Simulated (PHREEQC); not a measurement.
PHREEQC input (ion-association model, wateq4f.dat):

```
SOLUTION 1
  temp 80
  units mol/kgw
  pH 7 charge
  S(6) 0.0015
  N(5) 0.13
  K 0.13
  B 0.028
END
```

Output (species under 1e-08 mol/kgw left out):

```
Initial solution 1.

-----------------------------Solution composition------------------------------

	Elements           Molality       Moles

	B                 2.800e-02   2.800e-02
	K                 1.300e-01   1.300e-01
	N(5)              1.300e-01   1.300e-01
	S(6)              1.500e-03   1.500e-03

----------------------------Description of solution----------------------------

                                       pH  =   2.663      Charge balance
                                       pe  =   4.000
                        Activity of water  =   0.995
                 Ionic strength (mol/kgw)  =   1.330e-01
                       Mass of water (kg)  =   1.000e+00
                 Total alkalinity (eq/kg)  =  -3.000e-03
                       Temperature (°C)  =  80.00
                  Electrical balance (eq)  =   2.655e-15
 Percent error, 100*(Cat-|An|)/(Cat+|An|)  =   0.00
                               Iterations  =   7
                                  Total H  = 1.110994e+02
                                  Total O  = 5.598622e+01

----------------------------Distribution of species----------------------------

                                               Log       Log       Log    mole V
   Species          Molality    Activity  Molality  Activity     Gamma  cm³/mol

   H+              2.726e-03   2.172e-03    -2.564    -2.663    -0.099      0.00
   H2O             5.551e+01   9.950e-01     1.744    -0.002     0.000     18.54
B             2.800e-02
   H3BO3           2.800e-02   2.887e-02    -1.553    -1.540     0.013     (0)
   H2BO3-          2.576e-08   1.785e-08    -7.589    -7.748    -0.159     (0)
K             1.300e-01
   K+              1.295e-01   9.309e-02    -0.888    -1.031    -0.144     (0)
   KSO4-           4.557e-04   3.417e-04    -3.341    -3.466    -0.125     (0)
N(5)          1.300e-01
   NO3-            1.300e-01   9.160e-02    -0.886    -1.038    -0.152     (0)
S(6)          1.500e-03
   SO4-2           7.706e-04   2.323e-04    -3.113    -3.634    -0.521     (0)
   KSO4-           4.557e-04   3.417e-04    -3.341    -3.466    -0.125     (0)
   HSO4-           2.737e-04   2.010e-04    -3.563    -3.697    -0.134     (0)

------------------------------Saturation indices-------------------------------

  Phase               SI** log IAP   log K(353 K,   1 atm)

  H2(g)           -13.33    -16.68   -3.35  H2
  H2O(g)           -0.31     -0.00    0.31  H2O
  O2(g)           -40.94    -44.04   -3.11  O2

**For a gas, SI = log10(fugacity). Fugacity = pressure * phi / 1 atm.
  For ideal gases, phi = 1.
```

Precipitation was switched off in this run. Away from 25 °C the constants follow the database's enthalpies or fits; those with neither stay at their 25 °C values. Rows of some solids may be left out of the saturation table. The pe isn't typed and stays at its default of 4, so the indices of metals, sulfur and redox gases mean little. Solids whose constants lack an enthalpy keep their 25 °C log K in the table.
